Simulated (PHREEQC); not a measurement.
## Polishing slurry liquid

Solution (25 °C): 0.12 mol K2CO3, 0.01 mol KH2PO4 and 0.15 mol NaCl per kg of water. Closed to the air; pH follows from the charge balance.

All values are PHREEQC results (ion-association model, phreeqc.dat), not measurements.

Question: Give the saturation index SI = log(IAP/K) of Sylvite (KCl), Halite (NaCl), before anything precipitates. Which could form?

Answer: Sylvite -2.70; Halite -3.66. All of them are undersaturated. (pH 10.65.)

A positive SI says that a solid can form, not how fast.
